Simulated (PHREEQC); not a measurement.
PHREEQC input (ion-association model, wateq4f.dat):

```
SOLUTION 1
  temp 72
  units mmol/kgw
  pH 7 charge
  K 6.9
END
```

Output (species under 1e-10 mol/kgw left out):

```
Initial solution 1.

-----------------------------Solution composition------------------------------

	Elements           Molality       Moles

	K                 6.900e-03   6.900e-03

----------------------------Description of solution----------------------------

                                       pH  =  10.567      Charge balance
                                       pe  =   4.000
                        Activity of water  =   1.000
                 Ionic strength (mol/kgw)  =   6.900e-03
                       Mass of water (kg)  =   1.000e+00
                 Total alkalinity (eq/kg)  =   6.900e-03
                       Temperature (°C)  =  72.00
                  Electrical balance (eq)  =  -9.159e-15
 Percent error, 100*(Cat-|An|)/(Cat+|An|)  =  -0.00
                               Iterations  =  10
                                  Total H  = 1.110193e+02
                                  Total O  = 5.551312e+01

----------------------------Distribution of species----------------------------

                                               Log       Log       Log    mole V
   Species          Molality    Activity  Molality  Activity     Gamma  cm³/mol

   OH-             6.900e-03   6.258e-03    -2.161    -2.204    -0.042     (0)
   H2O             5.551e+01   9.998e-01     1.744    -0.000     0.000     18.45
K             6.900e-03
   K+              6.900e-03   6.259e-03    -2.161    -2.203    -0.042     (0)

------------------------------Saturation indices-------------------------------

  Phase               SI** log IAP   log K(345 K,   1 atm)

  H2(g)           -29.13    -32.46   -3.33  H2
  H2O(g)           -0.46     -0.00    0.46  H2O
  O2(g)           -11.27    -14.36   -3.09  O2

**For a gas, SI = log10(fugacity). Fugacity = pressure * phi / 1 atm.
  For ideal gases, phi = 1.
```

No solid was allowed to form. Species that the database lacks are ignored. Constants without temperature data keep their 25 °C values here. Rows of some solids may be left out of the saturation table. The pe isn't typed and stays at its default of 4, so the indices of metals, sulfur and redox gases mean little. Solids whose constants lack an enthalpy keep their 25 °C log K in the table.
